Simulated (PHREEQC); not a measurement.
Dissolve 17 mmol/kgw HF, 7 mmol/kgw NH4F and 0.0035 mmol/kgw H4SiO4 at 65 °C. Closed to the air; pH follows from the charge balance.

All values are PHREEQC results (ion-association model, wateq4f.dat), not measurements.

Q: Give the saturation index SI = log(IAP/K) of Chalcedony (SiO2), Quartz (SiO2), before anything precipitates. Which could form?

A: Chalcedony -5.60; Quartz -5.28. All of them are undersaturated. (pH 3.14.)

At this temperature some constants are extrapolated from 25 °C, and those without enthalpy data are left unchanged. SiF6-2 is the database's only silicon fluoride.
